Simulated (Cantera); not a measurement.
A perfectly stirred reactor is fed with C2H6 : O2 : N2 = 1 : 6.14 : 23.1 (molar parts), equivalence ratio 0.57, at 0.260 bar; it is adiabatic with a 750 K inlet, and is followed from long to short residence time, starting on the burning branch (τ in s: 0.32, 0.11, 0.035, 0.011, 0.0038, 0.0012, 0.00041, 0.00013, 4.4e-05, 1.5e-05).

Model: GRI-Mech 3.0 (53 species, 325 reactions), integrated in Cantera.

x: mole fraction; the columns are a selection and need not sum to one.

```
τ (s)    T (K)    x C2H6    x O2    x CH4   x CH3    x C2H
-------  -----  --------  ------  -------  ------  -------
0.32      1974   3.49e-7  0.0852  5.97e-8       …  1.32e-9
0.11      1956   8.02e-7  0.0853  8.41e-8       …  2.34e-9
0.035     1923   1.89e-6  0.0855  1.34e-7       …  3.50e-9
0.011     1875   4.57e-6  0.0860  2.58e-7       …  4.42e-9
0.0038    1818   1.09e-5  0.0870  5.81e-7       …  5.13e-9
0.0012    1747   3.16e-5  0.0893  1.88e-6       …  6.71e-9
0.00041   1673  0.000113  0.0953  8.58e-6       …  1.28e-8
0.00013    750    0.0331   0.203   <1e-12  <1e-12   <1e-12
4.4e-5     750    0.0331   0.203   <1e-12  <1e-12   <1e-12
1.5e-5     750    0.0331   0.203   <1e-12  <1e-12   <1e-12
```

### Question
What belongs in the gaps?

### Answer

- 0.32, x CH3: 4.17e-7
- 0.11, x CH3: 7.72e-7
- 0.035, x CH3: 1.61e-6
- 0.011, x CH3: 3.72e-6
- 0.0038, x CH3: 8.57e-6
- 0.0012, x CH3: 2.36e-5
- 0.00041, x CH3: 7.81e-5
